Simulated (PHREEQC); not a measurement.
Part of a PHREEQC output (ion-association model, wateq4f.dat) (species under 1e-09 mol/kgw left out):

```
Initial solution 1.

-----------------------------Solution composition------------------------------

	Elements           Molality       Moles

	C(4)              3.404e-03   3.404e-03  Equilibrium with CO2(g)
	F                 4.934e-03   4.934e-03
	N(-3)             3.400e-05   3.400e-05
	P                 9.300e-04   9.300e-04

----------------------------Description of solution----------------------------

                                       pH  =   2.717      Charge balance
                                       pe  =   4.000
                        Activity of water  =   1.000
                 Ionic strength (mol/kgw)  =   2.045e-03
                       Mass of water (kg)  =   1.000e+00
                 Total alkalinity (eq/kg)  =  -5.830e-03
                       Total CO2 (mol/kg)  =   3.404e-03
                       Temperature (°C)  =  25.00
                  Electrical balance (eq)  =  -6.065e-16
 Percent error, 100*(Cat-|An|)/(Cat+|An|)  =  -0.00
                               Iterations  =   8
                                  Total H  = 1.110203e+02
                                  Total O  = 5.551675e+01

----------------------------Distribution of species----------------------------

                                               Log       Log       Log    mole V
   Species          Molality    Activity  Molality  Activity     Gamma  cm³/mol

   H+              2.011e-03   1.919e-03    -2.697    -2.717    -0.020      0.00
   H2O             5.551e+01   9.998e-01     1.744    -0.000     0.000     18.07
C(4)          3.404e-03
   CO2             3.403e-03   3.405e-03    -2.468    -2.468     0.000     (0)
   HCO3-           8.286e-07   7.888e-07    -6.082    -6.103    -0.021     (0)
F             4.934e-03
   HF              3.540e-03   3.541e-03    -2.451    -2.451     0.000     (0)
   F-              1.294e-03   1.230e-03    -2.888    -2.910    -0.022     (0)
   H2F2            3.266e-05   3.268e-05    -4.486    -4.486     0.000     (0)
   HF2-            1.758e-05   1.672e-05    -4.755    -4.777    -0.022     (0)
N(-3)         3.400e-05
   NH4+            3.400e-05   3.234e-05    -4.469    -4.490    -0.022     (0)
P             9.300e-04
   H2PO4-          7.329e-04   6.977e-04    -3.135    -3.156    -0.021     (0)
   H3PO4           1.971e-04   1.972e-04    -3.705    -3.705     0.000     (0)
   HPO4-2          2.751e-08   2.257e-08    -7.561    -7.646    -0.086     (0)

------------------------------Saturation indices-------------------------------

  Phase               SI** log IAP   log K(298 K,   1 atm)

  CO2(g)           -1.00     -2.47   -1.47  CO2
  H2(g)           -13.43    -16.58   -3.15  H2
  H2O(g)           -1.51     -0.00    1.51  H2O
  NH3(g)          -12.79    -11.02    1.77  NH3
  O2(g)           -56.32    -59.21   -2.89  O2

**For a gas, SI = log10(fugacity). Fugacity = pressure * phi / 1 atm.
  For ideal gases, phi = 1.
```

### Question
What share of the F does its main species hold, and what mean charge does dissolved F carry?

### Answer
HF holds 72 % of the F; over all its species the charge per F is -0.27.

No solid was allowed to form. Species that the database lacks are ignored. H3PO4, which wateq4f.dat lacks, is added to it with the constant of phreeqc.dat. Rows of some solids may be left out of the saturation table. The pe isn't typed and stays at its default of 4, so the indices of metals, sulfur and redox gases mean little.
